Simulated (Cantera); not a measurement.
## Thermodynamics of nitride etching, feed AlN + Cl2 + H2 + O2

Input: 1 mol AlN, 15 mol Cl2, 1.7 mol H2, a varied amount of O2, at 0.133 bar.

Equilibrium computed with Cantera from the NASA thermochemical tables; the gas is ideal and each condensed phase is pure. Candidate condensed phases: Al, AlCl3, AlN, Al2O3, H2O, NH4Cl; 45 gas species. The tables' values for AlCl2 are old estimates. Condensed phases not in the tables: AlOCl. Kinetics and transport are ignored.

Map the stable condensed phases over T = 923, 1023, 1123, 1223, 1323, 1423, 1523, 1623, 1723, 1823 K and n(O2) in mol = 0.11, 0.14, 0.17, 0.22, 0.27, 0.33, 0.42, 0.52, 0.64, 0.8, 0.99, 1.2.


```
T in K \ n(O2) in mol
         0.11 0.14 0.17 0.22 0.27 0.33 0.42 0.52 0.64  0.8 0.99  1.2
   1823     A    A    A    A    A    A    A    A    B    B    B    B
   1723     A    A    A    A    A    B    B    B    B    B    B    B
   1623     B    B    B    B    B    B    B    B    B    B    B    B
   1523     B    B    B    B    B    B    B    B    B    B    B    B
   1423     B    B    B    B    B    B    B    B    B    B    B    B
   1323     B    B    B    B    B    B    B    B    B    B    B    B
   1223     B    B    B    B    B    B    B    B    B    B    B    B
   1123     B    B    B    B    B    B    B    B    B    B    B    B
   1023     B    B    B    B    B    B    B    B    B    B    B    B
    923     B    B    B    B    B    B    B    B    B    B    B    B
```
A: gas only; B: Al2O3.
